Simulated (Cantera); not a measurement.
Feed: 1 mol CH₃OH, 3.7 mol H₂O, held at 1.33 mbar.

Cantera equilibrium calculation (NASA polynomials, part measured and part estimated; ideal gas, pure solids and liquids). Candidate condensed phases: C, C₆H₆, C₇H₈, C₈H₁₈, H₂O; 131 gas species. Ions and electrons are included (thermal ionisation). The numbers say what is thermodynamically allowed, not how fast it happens. All values below are at 4500 K.

Base state: H 0.707, O 0.231, CO 0.0610, C 0.00108, H₂ 5.58e-5, OH 3.32e-5, e- 1.77e-5 (mole fractions); condensed: gas only.

Q: What changes in the equilibrium state with this change: CH₃OH replaced by acetone?

A: 
```
species   before    after
-------  -------  -------
H          0.707    0.735
CO        0.0610    0.158
O          0.231   0.0998
C        0.00108  0.00649
C+       6.58e-6  2.32e-5
OH       3.32e-5  1.50e-5
```
The feed counts by its element totals alone.
